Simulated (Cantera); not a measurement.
**Silicon oxide and oxynitride deposition: SiH4 + O3 + H2**

Feed: 1 mol SiH4, a varied amount of O3, 10 mol H2, at 0.00133 bar.

Equilibrium computed with Cantera from the NASA thermochemical tables; the gas is ideal and each condensed phase is pure. Candidate condensed phases: H2O, Si, SiO2; 18 gas species. Mutual solubility and eutectic melting of coexisting phases are not modelled. The tables hold silica as quartz up to 1696 K and as liquid above; real silica turns to tridymite and cristobalite and melts near 1996 K. Rates play no part.

Stable condensed phases:

```
T in °C \ n(O3) in mol
          0.3 0.35 0.42  0.5 0.59  0.7 0.83 0.98  1.2  1.4  1.6  1.9  2.3
   1725     A    A    A    A    A    A    A    A    A    A    A    A    B
   1625     A    A    A    A    A    A    B    B    B    B    B    B    B
   1525     C    A    B    B    B    B    B    B    B    B    B    B    B
   1425     C    B    B    B    B    B    B    B    B    B    B    B    B
   1325     C    B    B    B    B    B    B    B    B    B    B    B    B
   1225     C    B    B    B    B    B    B    B    B    B    B    B    B
   1125     D    D    D    B    B    B    B    B    B    B    B    B    B
   1025     D    D    D    D    D    B    B    B    B    B    B    B    B
    925     D    D    D    D    D    B    B    B    B    B    B    B    B
    825     D    D    D    D    D    B    B    B    B    B    B    B    B
    725     D    D    D    D    D    B    B    B    B    B    B    B    B
    625     D    D    D    D    D    B    B    B    B    B    B    B    B
    525     D    D    D    D    D    B    B    B    B    B    B    B    B
```

A: gas only; B: SiO2; C: Si; D: Si + SiO2.
